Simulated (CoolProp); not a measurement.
A single-stage vapour-compression cycle with R1123: evaporating at 257.15 K (dew point), condensing at 320.15 K (bubble point), superheat 5 K, subcooling 2 K, compressor efficiency 0.75, no pressure losses. Each further row changes one setting.

Model: reference Helmholtz-energy equation of state, Akasaka 2020, in CoolProp.

```json
[
 {"case": "as stated", "cooling COP": "1.74", "pressure ratio": "5.37", "discharge temperature (K)": "351.9", "refrigerating effect (kJ/kg)": "93.7", "volumetric capacity (kJ/m³)": "2650"},
 {"case": "evaporating temperature 262.15 K", "cooling COP": "1.99", "pressure ratio": "4.56", "discharge temperature (K)": "349.4", "refrigerating effect (kJ/kg)": "96.0", "volumetric capacity (kJ/m³)": "3190"},
 {"case": "condensing temperature 315.15 K", "cooling COP": "2.06", "pressure ratio": "(withheld)", "discharge temperature (K)": "(withheld)", "refrigerating effect (kJ/kg)": "104", "volumetric capacity (kJ/m³)": "(withheld)"},
 {"case": "subcooling 7 K", "cooling COP": "(withheld)", "pressure ratio": "5.37", "discharge temperature (K)": "351.9", "refrigerating effect (kJ/kg)": "105", "volumetric capacity (kJ/m³)": "2960"},
 {"case": "superheat 15 K", "cooling COP": "(withheld)", "pressure ratio": "5.37", "discharge temperature (K)": "362.1", "refrigerating effect (kJ/kg)": "103", "volumetric capacity (kJ/m³)": "(withheld)"},
 {"case": "compressor efficiency 0.65", "cooling COP": "(withheld)", "pressure ratio": "5.37", "discharge temperature (K)": "(withheld)", "refrigerating effect (kJ/kg)": "93.7", "volumetric capacity (kJ/m³)": "2650"}
]
```

What belongs in the gaps?


- condensing temperature 315.15 K, pressure ratio: 4.81
- condensing temperature 315.15 K, discharge temperature (K): 345.3
- condensing temperature 315.15 K, volumetric capacity (kJ/m³): 2930
- subcooling 7 K, cooling COP: 1.94
- superheat 15 K, cooling COP: 1.79
- superheat 15 K, volumetric capacity (kJ/m³): 2750
- compressor efficiency 0.65, cooling COP: 1.50
- compressor efficiency 0.65, discharge temperature (K): 358.5
